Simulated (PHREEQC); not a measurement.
Consider water at 63 °C with 0.033 mol H2SO4, 0.0006 mol SrBr2 and 0.00027 mol Al2(SO4)3 per kg of water. Closed to the air; pH follows from the charge balance.

Model: ion-association model, phreeqc.dat, run in PHREEQC.

```
Quantity                      Result
--------------------  --------------
pH                              1.48
ionic strength        0.0473 mol/kgw
specific conductance     27500 µS/cm
total alkalinity        -66.0 meq/kg
```

| species | molality | activity | log γ |
|---|---|---|---|
| H+ | 0.0389 | 0.0329 | -0.072 |
| HSO4- | 0.0271 | 0.0220 | -0.090 |
| SO4-2 | 0.00607 | 0.00269 | -0.352 |
| Br- | 0.00120 | 0.000957 | -0.098 |
| Sr+2 | 0.000443 | 0.000203 | -0.340 |
| AlSO4+ | 0.000390 | 0.000317 | -0.090 |
| SrSO4 | 0.000157 | 0.000158 | 0.005 |
| Al+3 | 0.000107 | 2.40e-5 | -0.650 |
| Al(SO4)2- | 3.89e-5 | 3.16e-5 | -0.090 |
| AlHSO4+2 | 3.51e-6 | 1.53e-6 | -0.361 |
| AlOH+2 | 1.58e-7 | 7.16e-8 | -0.343 |

This is a speciation only: nothing precipitates in the calculation. Examples of supersaturated solids here: Celestite. Others may be too. At this temperature some constants are extrapolated from 25 °C, and those without enthalpy data are left unchanged.
